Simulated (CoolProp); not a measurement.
A single-stage vapour-compression cycle with the fluid: evaporating at 315.15 K (dew point), condensing at 346.15 K (bubble point), superheat 10 K, subcooling 8 K, compressor efficiency 0.75, no pressure losses. The same conditions are run with several fluids, on thermodynamics alone (safety and materials aside).

Model: reference Helmholtz-energy equation of state of each fluid (diethyl ether: Thol 2014; carbonyl sulfide: Lemmon 2006; methanol: de Reuck 1993; n-hexane: Thol 2019; cyclohexane: Zhou 2014; R152A: Outcalt 1996), in CoolProp.

Rank diethyl ether, carbonyl sulfide, methanol, n-hexane, cyclohexane, R152A by cooling COP, highest first.

cyclohexane (7.31), n-hexane (7.23), diethyl ether (7.17), methanol (7.03), R152A (6.63), carbonyl sulfide (6.24)

```json
[
 {"fluid": "diethyl ether", "pressure ratio": "2.54", "discharge temperature (K)": "353.9", "refrigerating effect (kJ/kg)": "313", "volumetric capacity (kJ/m³)": "1190"},
 {"fluid": "carbonyl sulfide", "pressure ratio": "1.88", "discharge temperature (K)": "382.3", "refrigerating effect (kJ/kg)": "199", "volumetric capacity (kJ/m³)": "10500"},
 {"fluid": "methanol", "pressure ratio": "3.60", "discharge temperature (K)": "423.5", "refrigerating effect (kJ/kg)": "1110", "volumetric capacity (kJ/m³)": "522"},
 {"fluid": "n-hexane", "pressure ratio": "2.88", "discharge temperature (K)": "351.0", "refrigerating effect (kJ/kg)": "317", "volumetric capacity (kJ/m³)": "416"},
 {"fluid": "cyclohexane", "pressure ratio": "2.99", "discharge temperature (K)": "358.5", "refrigerating effect (kJ/kg)": "350", "volumetric capacity (kJ/m³)": "294"},
 {"fluid": "R152A", "pressure ratio": "2.10", "discharge temperature (K)": "368.0", "refrigerating effect (kJ/kg)": "226", "volumetric capacity (kJ/m³)": "6340"}
]
```
